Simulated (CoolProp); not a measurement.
The fluid at 293.15 K and 0.0452 MPa (gas) is heated at constant pressure to 451.6 K. The same conditions are run with several fluids, on thermodynamics alone (safety and materials aside).

Computed with CoolProp (reference Helmholtz-energy equation of state of each fluid (1-butene: Lemmon 2005; R142b: Lemmon 2006; nitrogen: Span 2000; sulfur hexafluoride: Guder 2009)).

Problem. Rank 1-butene, R142b, nitrogen, sulfur hexafluoride by heat (kJ/kg), highest first.

Solution. 1-butene (288), nitrogen (165), R142b (151), sulfur hexafluoride (121)

```
fluid                final density (kg/m³)
-------------------  ---------------------
1-butene                             0.677
R142b                                 1.21
nitrogen                             0.337
sulfur hexafluoride                   1.76
```
